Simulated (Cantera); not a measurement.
Feed: 1 mol TiO2, 0.76 mol C, 3.9 mol N2, 3.4 mol CH4, equilibrated at 10.0 mbar.

Equilibrium computed with Cantera from the NASA thermochemical tables; the gas is ideal and each condensed phase is pure. Candidate condensed phases: C, C6H6, C7H8, C8H18, H2O, Ti, TiC, TiN, TiO, TiO2, Ti2O3, Ti3O5, Ti4O7; 139 gas species. TiN: taken at fixed stoichiometry. Kinetics and transport are ignored. All values below are at 1075 °C.

Base state: H2 0.557, N2 0.279, CO 0.164, HCN 0.000126, CH4 1.81e-5, H 1.73e-5 (mole fractions); condensed: C(graphite) + TiN(s).

### Question
What changes in the equilibrium state with this change: TiO2 replaced by CuO?

### Answer
```
species             before     after
----------------  --------  --------
H2                   0.557     0.581
N2                   0.279     0.333
CO                   0.164    0.0855
Cu                       0   4.68e-5
HCN               0.000126  0.000141
CH4                1.81e-5   1.97e-5
H                  1.73e-5   1.76e-5
C(graphite), mol      2.16      3.16
TiN(s), mol           1.00         0
Cu(s), mol               0     0.999
```
Further candidate phases: Cu, CuO, Cu(OH)2, Cu2O.
